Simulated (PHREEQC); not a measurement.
A solution holds 0.0028 mol/kgw NaAsO2, 0.14 mol/kgw NH3 and 0.0063 mol/kgw NaCl, at 25 °C. Closed to the air; pH follows from the charge balance.

Equilibrium calculation in PHREEQC: ion-association model, wateq4f.dat.

```csv
quantity,before,after
pH,11.20,10.71
ionic strength (mol/kgw),0.0108,0.00961
NH4+ (mol/kgw),0.00172,0.000507
SI of Halite (NaCl),-5.92,-5.91
```

Question: Name the change that produced these shifts.
(A) NH3 from 0.14 to 0.014 mol/kgw
(B) NaAsO2 from 0.0028 to 0.0056 mol/kgw
(C) NaAsO2 left out
(D) NH3 from 0.14 to 0.07 mol/kgw

Answer: A, NH3 from 0.14 to 0.014 mol/kgw

No solid was allowed to form.
